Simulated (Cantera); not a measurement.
Predominance diagram of Fe at 1475 K against the partial pressures of O2 and SO2 (log10, bar). Cantera with NASA thermochemical tables; ideal gases at 1 bar, condensed phases pure. Candidates: Fe(γ), FeO(s), FeS(l), Fe2O3(s), Fe3O4(s). Only these pure phases compete in this equilibrium. FeO, FeS: taken at fixed stoichiometry.

Q: Which phase is stable at these pairs, and which metal-bearing vapour leads over it? (-0.9, -5.8); (-13.1, -8.2); (-7.9, -8.2); (-1.8, -4.7); (-3.5, -8.2); (-2.6, -4.7); (-14, -7)

A: 
```json
[
 {"log p(O2)": "-0.9", "log p(SO2)": "-5.8", "phase": "Fe2O3(s)", "chief vapour": "FeO", "log p (bar)": "-11.3"},
 {"log p(O2)": "-13.1", "log p(SO2)": "-8.2", "phase": "Fe(γ)", "chief vapour": "Fe", "log p (bar)": "-7.1"},
 {"log p(O2)": "-7.9", "log p(SO2)": "-8.2", "phase": "Fe3O4(s)", "chief vapour": "Fe", "log p (bar)": "-9.4"},
 {"log p(O2)": "-1.8", "log p(SO2)": "-4.7", "phase": "Fe2O3(s)", "chief vapour": "FeO", "log p (bar)": "-11.1"},
 {"log p(O2)": "-3.5", "log p(SO2)": "-8.2", "phase": "Fe3O4(s)", "chief vapour": "FeO", "log p (bar)": "-10.7"},
 {"log p(O2)": "-2.6", "log p(SO2)": "-4.7", "phase": "Fe3O4(s)", "chief vapour": "FeO", "log p (bar)": "-10.9"},
 {"log p(O2)": "-14", "log p(SO2)": "-7", "phase": "FeS(l)", "chief vapour": "Fe", "log p (bar)": "-7.5"}
]
```
